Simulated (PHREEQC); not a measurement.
NH3 is added in steps, without added water, to 1 kg of water holding 0.031 mol/kgw HF, 0.0017 mol/kgw (CH3)4NF, 1.5e-06 mol/kgw H4SiO4 and 0.00029 mol/kgw H3PO4, at 85 °C. O2 is buffered at 0.21 atm. CO2 from the air is kept out. Solids allowed: SiO2(a). Others were left out.

Base run: PHREEQC, ion-association model, phreeqc.dat. Each further column changes one thing. The table gives HF (mol/kgw).

```
NH3 added (mol)     base  H3PO4 replaced by (NH4)2HPO4 at the same molality  H4SiO4 left out  diluted 100-fold with water  no solid may form
---------------  -------  -------------------------------------------------  ---------------  ---------------------------  -----------------
0                 0.0287                                                [?]           0.0287                     0.000145             0.0287
0.0087            0.0211                                             0.0206           0.0211                      2.01e-9             0.0211
0.02175          0.00861                                            0.00807          0.00862                          [?]            0.00861
0.0348           1.85e-5                                            1.58e-5          1.85e-5                     7.99e-10            1.85e-5
0.0435           5.23e-6                                            4.99e-6          5.23e-6                     6.97e-10            5.23e-6
0.0522           3.04e-6                                            2.96e-6          3.04e-6                     6.25e-10            3.04e-6
0.06525          1.86e-6                                            1.83e-6          1.86e-6                     5.47e-10            1.86e-6
0.0783           1.35e-6                                            1.33e-6          1.35e-6                          [?]            1.35e-6
0.087            1.13e-6                                            1.12e-6          1.13e-6                     4.62e-10            1.13e-6
```

Q: Complete the blanks.

A: 
- 0, H3PO4 replaced by (NH4)2HPO4 at the same molality: 0.0283
- 0.02175, diluted 100-fold with water: 1.08e-9
- 0.0783, diluted 100-fold with water: 4.92e-10

(CH3)4N+ isn't in the database: it is added as a free cation with an ion size of 4 Å. Constants without temperature data keep their 25 °C values here. SiF6-2 is the database's only silicon fluoride.
